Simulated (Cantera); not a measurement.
A Cantera script and what it prints.

```python
import numpy as np
import cantera as ct

gas_names = [...]  # 139 gases of nasa_gas.yaml made of C, H, N, O, Ti
cond_names = """
    C(gr) C6H6(L) C7H8(L) C8H18(L),n-octa H2O(s) H2O(L) Ti(a) Ti(b) Ti(L) TiC(s) TiC(L) TiN(s) TiN(L)
    TiO(a) TiO(b) TiO(L) TiO2(ru) TiO2(L) Ti2O3(a) Ti2O3(b) Ti2O3(L) Ti3O5(a) Ti3O5(b) Ti3O5(L) Ti4O7(s)
    Ti4O7(L)
""".split()


# ... load() reads the species with a 1 bar reference pressure and builds the phases ...
atoms = {
    'Ti': {'Ti': 1},
    'C3H8': {'C': 3, 'H': 8},
    'NH3': {'N': 1, 'H': 3},
    'CO2': {'C': 1, 'O': 2},
}
top_T = {'C(gr)': 4500}  # K; cautious upper limits of use, not melting points


# ... equilibrate(T, P, feed) seeds the gas with the atoms and calls Mixture.equilibrate('TP', solver="vcs", rtol=1e-11, max_steps=5000) ...
results = []
feed = {'Ti': 1, 'C3H8': 0.24, 'NH3': 0.8, 'CO2': 0.0013}  # mol
P = 46000  # Pa
for T in [1448, 1498, 1548, 1598, 1648, 1698, 1748, 1798, 1848, 1898, 1948, 1998, 2048, 2098]:
    mix = equilibrate(T, P, feed)
    results.append((T, P, feed, dict(zip(mix.species_names, mix.species_moles))))

top = {s: max(r[3][s] / sum(r[3][g] for g in gas_names) for r in results) for s in gas_names}
cols = sorted((s for s in top if top[s] > 0.0001), key=lambda s: -top[s])[:9]
seen = [c for c in cond_names if any(r[3].get(c, 0) > 1e-12 for r in results)]
print("log10 of partial pressures in bar; condensed amounts in mol")
print(f"{'T/K':>10s}" + "".join(f"{s[:9]:>10s}" for s in cols + seen))
for T, P, feed, n in results:
    ng = sum(n[g] for g in gas_names)
    print(f"{T:10.4g}" + "".join(f"{np.log10(max(n[s] / ng * P / 1e5, 1e-99)):10.3f}" for s in cols)
          + "".join(f"{n.get(c, 0):10.4g}" for c in seen))
```

Output:

```
log10 of partial pressures in bar; condensed amounts in mol
       T/K        H2        N2         H       CH4        CO       HCN     C(gr)    TiC(s)    TiN(s)
      1448    -0.342    -2.465    -5.206    -3.160    -3.260    -4.544    0.4827    0.2325    0.7675
      1498    -0.346    -2.109    -4.938    -3.277    -3.265    -4.209    0.4412    0.2746    0.7254
      1548    -0.354    -1.776    -4.689    -3.397    -3.273    -3.899    0.3523    0.3638    0.6362
      1598    -0.372    -1.466    -4.460    -3.527    -3.291    -3.613    0.1669    0.5489    0.4511
      1648    -0.387    -1.311    -4.244    -3.716    -3.306    -3.481         0    0.7158    0.2842
      1698    -0.387    -1.311    -4.033    -3.936    -3.306    -3.495         0    0.7162    0.2838
      1748    -0.387    -1.311    -3.835    -4.144    -3.306    -3.507         0    0.7165    0.2835
      1798    -0.387    -1.310    -3.647    -4.339    -3.306    -3.519         0    0.7167    0.2833
      1848    -0.387    -1.310    -3.469    -4.524    -3.307    -3.530         0    0.7168    0.2832
      1898    -0.387    -1.310    -3.301    -4.698    -3.307    -3.540         0    0.7169    0.2831
      1948    -0.388    -1.310    -3.141    -4.864    -3.307    -3.549         0     0.717     0.283
      1998    -0.388    -1.311    -2.989    -5.020    -3.307    -3.558         0    0.7171    0.2829
      2048    -0.388    -1.311    -2.844    -5.169    -3.307    -3.567         0    0.7171    0.2829
      2098    -0.389    -1.311    -2.706    -5.310    -3.307    -3.575         0    0.7171    0.2829
```

Cantera equilibrium calculation (NASA polynomials, part measured and part estimated; ideal gas, pure solids and liquids). Mutual solubility and eutectic melting of coexisting phases are not modelled. TiN, TiC: taken at fixed stoichiometry. Condensed phases not in the tables: solid solutions among these carbides, nitrides and lower oxides.
